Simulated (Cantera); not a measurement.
Adiabatic ignition

An adiabatic, constant-volume homogeneous reactor starts with 7.13 % C₂H₄, 19.5 % O₂, 73.4 % N₂, equivalence ratio 1.1, at 1025 K and 3.45 atm.

Computed with Cantera and GRI-Mech 3.0 (53 species, 325 reactions). GRI-Mech 3.0 was tuned for natural gas; its chemistry of ethylene as a main component is partial and can be far from experiment. Above 3000 K some thermodynamic fits are extrapolated.

| t (s) | T (K) | P (bar) | x C₂H₄ | x O₂ | x N₂O | x H₂O₂ | x CH₂ | x HCN | x CO₂ |
|---|---|---|---|---|---|---|---|---|---|
| 2.00e-6 | 1025 | 3.50 | 0.0713 | 0.195 | <1e-12 | <1e-12 | <1e-12 | <1e-12 | <1e-12 |
| 7.29e-6 | 1025 | 3.50 | 0.0713 | 0.195 | <1e-12 | <1e-12 | <1e-12 | <1e-12 | <1e-12 |
| 2.65e-5 | 1025 | 3.50 | 0.0713 | 0.195 | <1e-12 | <1e-12 | <1e-12 | <1e-12 | <1e-12 |
| 9.67e-5 | 1025 | 3.50 | 0.0713 | 0.195 | <1e-12 | <1e-12 | <1e-12 | <1e-12 | <1e-12 |
| 0.000352 | 1025 | 3.50 | 0.0713 | 0.195 | <1e-12 | <1e-12 | <1e-12 | <1e-12 | <1e-12 |
| 0.00128 | 1025 | 3.50 | 0.0713 | 0.195 | <1e-12 | <1e-12 | <1e-12 | <1e-12 | <1e-12 |
| 0.00468 | 1025 | 3.50 | 0.0713 | 0.195 | <1e-12 | <1e-12 | <1e-12 | <1e-12 | <1e-12 |
| 0.0170 | 1025 | 3.50 | 0.0713 | 0.195 | <1e-12 | <1e-12 | <1e-12 | <1e-12 | <1e-12 |
| 0.0620 | 1025 | 3.50 | 0.0713 | 0.195 | <1e-12 | 1.72e-11 | <1e-12 | <1e-12 | <1e-12 |
| 0.226 | 3016 | 10.9 | <1e-12 | 0.0123 | 1.93e-6 | 7.13e-7 | <1e-12 | 1.94e-8 | 0.0687 |
| 0.823 | 3016 | 10.9 | <1e-12 | 0.0123 | 1.93e-6 | 7.13e-7 | <1e-12 | 1.94e-8 | 0.0687 |
| 3.00 | 3016 | 10.9 | <1e-12 | 0.0123 | 1.93e-6 | 7.13e-7 | <1e-12 | 1.94e-8 | 0.0687 |
x: mole fraction; the columns are a selection and need not sum to one.

```yaml
time_of_steepest_temperature_rise: 89.2 ms
temperature at 3.00 s: 3016 K
equilibrium_temperature: 3016 K
x(C₂H₄) at 3.00 s: <1e-12 (gas-phase equilibrium <1e-12)
x(O₂) at 3.00 s: 0.0123 (gas-phase equilibrium 0.0123)
x(N₂O) at 3.00 s: 1.93e-6 (gas-phase equilibrium 1.93e-6)
```
